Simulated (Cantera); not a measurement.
Cantera run:

```python
import numpy as np
import cantera as ct

gas_names = """
    C CCL CCL2 CCL3 CCL4 CH CHCL CHCL3 CH2 CH2CL2 CH3 CH3CL CH4 C2 C2CL2 C2CL4 C2CL6 C2H C2HCL
    C2H2,acetylene C2H2,vinylidene C2H3,vinyl C2H4 C2H5 C2H6 C3 C3H3,propargyl C3H4,allene C3H4,propyne
    C3H4,cyclo- C3H5,allyl C3H6,propylene C3H6,cyclo- C3H7,n-propyl C3H7,i-propyl C3H8 C4 C4H2
    C4H4,1,3-cyclo- C4H6,butadiene C4H6,2-butyne C4H6,cyclo- C4H8,1-butene C4H8,cis2-buten
    C4H8,tr2-butene C4H8,isobutene C4H8,cyclo- C4H9,n-butyl C4H9,i-butyl C4H9,s-butyl C4H9,t-butyl
    C4H10,isobutane C4H10,n-butane C5 C5H6,1,3cyclo- C5H8,cyclo- C5H10,1-pentene C5H10,cyclo-
    C5H11,pentyl C5H11,t-pentyl C5H12,n-pentane C5H12,i-pentane CH3C(CH3)2CH3 C6H2 C6H5,phenyl C6H6
    C6H10,cyclo- C6H12,1-hexene C6H12,cyclo- C6H13,n-hexyl C7H7,benzyl C7H8 C7H14,1-heptene
    C7H15,n-heptyl C7H16,n-heptane C8H8,styrene C8H10,ethylbenz C8H16,1-octene C8H17,n-octyl
    C8H18,isooctane C8H18,n-octane C9H19,n-nonyl C10H8,naphthale C10H21,n-decyl C12H9,o-bipheny
    C12H10,bipheny CL CL2 H HCL H2
""".split()
cond_names = """
    C(gr) C6H6(L) C7H8(L) C8H18(L),n-octa
""".split()


def load(file, names, dense=False):
    # The tables refer to 1 bar. Condensed volumes are neglected.
    table = {s.name: s for s in ct.Species.list_from_file(file)}
    out = []
    for n in names:
        d = dict(table[n].input_data)
        d["thermo"] = dict(d["thermo"], **{"reference-pressure": 1e5})
        if dense:
            d["equation-of-state"] = {"model": "constant-volume", "density": "1e6 g/cm^3"}
        out.append(ct.Species.from_dict(d))
    return out


gas = ct.Solution(thermo="ideal-gas", species=load("nasa_gas.yaml", gas_names))
cond = {s.name: ct.Solution(thermo="fixed-stoichiometry", species=[s], name=s.name)
        for s in load("nasa_condensed.yaml", cond_names, dense=True)}
atoms = {
    'CCl4': {'C': 1, 'CL': 4},
    'HCl': {'H': 1, 'CL': 1},
}
top_T = {'C(gr)': 4500}  # K; cautious upper limits of use, not melting points


def equilibrate(T, P, feed):
    n = {}
    for name, mol in feed.items():
        for a, k in atoms[name].items():
            n[a] = n.get(a, 0.0) + k * mol
    gas.TPX = T, P, n
    mass = sum(n.values()) * gas.mean_molecular_weight
    gas.equilibrate("TP")
    valid = [c for c in cond.values() if c.min_temp <= T <= top_T.get(c.name, c.max_temp)]
    mix = ct.Mixture([(gas, mass / gas.mean_molecular_weight)] + [(c, 0.0) for c in valid])
    mix.T, mix.P = T, P
    mix.equilibrate("TP", solver="vcs", rtol=1e-11, max_steps=5000)
    return mix


results = []
feed = {'CCl4': 1, 'HCl': 2.3}  # mol
P = 13332.2  # Pa
for T in [848, 998, 1148, 1298, 1448, 1598, 1748]:
    mix = equilibrate(T, P, feed)
    results.append((T, P, feed, dict(zip(mix.species_names, mix.species_moles))))

top = {s: max(r[3][s] / sum(r[3][g] for g in gas_names) for r in results) for s in gas_names}
cols = sorted((s for s in top if top[s] > 0.0001), key=lambda s: -top[s])[:8]
seen = [c for c in cond_names if any(r[3].get(c, 0) > 1e-12 for r in results)]
print("log10 of partial pressures in bar; condensed amounts in mol")
print(f"{'T/K':>10s}" + "".join(f"{s[:9]:>10s}" for s in cols + seen))
for T, P, feed, n in results:
    ng = sum(n[g] for g in gas_names)
    print(f"{T:10.4g}" + "".join(f"{np.log10(max(n[s] / ng * P / 1e5, 1e-99)):10.3f}" for s in cols)
          + "".join(f"{n.get(c, 0):10.4g}" for c in seen))
```

It prints:

```
log10 of partial pressures in bar; condensed amounts in mol
       T/K       HCL       CL2        CL      CCL4     C(gr)
       848    -1.146    -1.210    -5.177    -3.741    0.9941
       998    -1.147    -1.208    -4.028    -4.572    0.9991
      1148    -1.148    -1.211    -3.177    -5.185    0.9998
      1298    -1.152    -1.223    -2.526    -5.670    0.9999
      1448    -1.163    -1.259    -2.021    -6.103    0.9999
      1598    -1.186    -1.346    -1.637    -6.564    0.9999
      1748    -1.223    -1.515    -1.367    -7.139    0.9997
```

Cantera equilibrium calculation (NASA polynomials, part measured and part estimated; ideal gas, pure solids and liquids). Gases not in the tables: chlorinated aromatics.
